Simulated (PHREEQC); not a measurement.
Part of a PHREEQC output (ion-association model, wateq4f.dat) (species under 1e-09 mol/kgw left out):

```
Initial solution 1.

-----------------------------Solution composition------------------------------

	Elements           Molality       Moles

	As(5)             3.500e-03   3.500e-03
	Ca                2.820e-04   2.820e-04
	Cl                1.240e-04   1.240e-04
	N(5)              4.400e-04   4.400e-04
	Na                7.000e-03   7.000e-03
	S(6)              2.200e-04   2.200e-04

----------------------------Description of solution----------------------------

                                       pH  =   7.860      Charge balance
                                       pe  =   4.000
                        Activity of water  =   1.000
                 Ionic strength (mol/kgw)  =   1.110e-02
                       Mass of water (kg)  =   1.000e+00
                 Total alkalinity (eq/kg)  =   3.060e-03
                       Temperature (°C)  =  25.00
                  Electrical balance (eq)  =  -6.768e-12
 Percent error, 100*(Cat-|An|)/(Cat+|An|)  =  -0.00
                               Iterations  =   5
                                  Total H  = 1.110164e+02
                                  Total O  = 5.552242e+01

----------------------------Distribution of species----------------------------

                                               Log       Log       Log    mole V
   Species          Molality    Activity  Molality  Activity     Gamma  cm³/mol

   OH-             8.089e-07   7.244e-07    -6.092    -6.140    -0.048     (0)
   H+              1.518e-08   1.382e-08    -7.819    -7.860    -0.041      0.00
   H2O             5.551e+01   9.998e-01     1.744    -0.000     0.000     18.07
As(5)         3.500e-03
   HAsO4-2         3.058e-03   1.985e-03    -2.515    -2.702    -0.188     (0)
   H2AsO4-         4.416e-04   3.964e-04    -3.355    -3.402    -0.047     (0)
   AsO4-3          8.501e-07   3.216e-07    -6.071    -6.493    -0.422     (0)
   H3AsO4          1.090e-09   1.093e-09    -8.963    -8.961     0.001     (0)
Ca            2.820e-04
   Ca+2            2.770e-04   1.824e-04    -3.558    -3.739    -0.181     (0)
   CaSO4           5.000e-06   5.012e-06    -5.301    -5.300     0.001     (0)
   CaOH+           2.427e-09   2.191e-09    -8.615    -8.659    -0.044     (0)
Cl            1.240e-04
   Cl-             1.240e-04   1.111e-04    -3.907    -3.954    -0.048     (0)
N(5)          4.400e-04
   NO3-            4.400e-04   3.934e-04    -3.357    -3.405    -0.049     (0)
Na            7.000e-03
   Na+             6.995e-03   6.287e-03    -2.155    -2.202    -0.046     (0)
   NaSO4-          4.816e-06   4.339e-06    -5.317    -5.363    -0.045     (0)
S(6)          2.200e-04
   SO4-2           2.102e-04   1.377e-04    -3.677    -3.861    -0.184     (0)
   CaSO4           5.000e-06   5.012e-06    -5.301    -5.300     0.001     (0)
   NaSO4-          4.816e-06   4.339e-06    -5.317    -5.363    -0.045     (0)

------------------------------Saturation indices-------------------------------

  Phase               SI** log IAP   log K(298 K,   1 atm)

  As2O5(cr)       -26.15    -17.92    8.23  As2O5
  Ca3(AsO4)2:4w    -5.30    -24.20  -18.91  Ca3(AsO4)2:4H2O
  Gypsum           -3.02     -7.60   -4.58  CaSO4:2H2O
  H2(g)           -23.72    -26.87   -3.15  H2
  H2O(g)           -1.51     -0.00    1.51  H2O
  Halite           -7.74     -6.16    1.58  NaCl
  Mirabilite       -7.15     -8.27   -1.11  Na2SO4:10H2O
  O2(g)           -35.75    -38.64   -2.89  O2
  Portlandite     -10.82     11.98   22.80  Ca(OH)2
  Thenardite       -8.09     -8.26   -0.18  Na2SO4

**For a gas, SI = log10(fugacity). Fugacity = pressure * phi / 1 atm.
  For ideal gases, phi = 1.
```

### Question
What share of the S does its main species hold, and what mean charge does dissolved S carry?

### Answer
SO4-2 holds 96 % of the S; over all its species the charge per S is -1.93.

No solid was allowed to form. Complexes and solids missing from the database can't appear. The database has no arsenate complexes of Ca. Rows of some solids may be left out of the saturation table. The pe isn't typed and stays at its default of 4, so the indices of metals, sulfur and redox gases mean little.
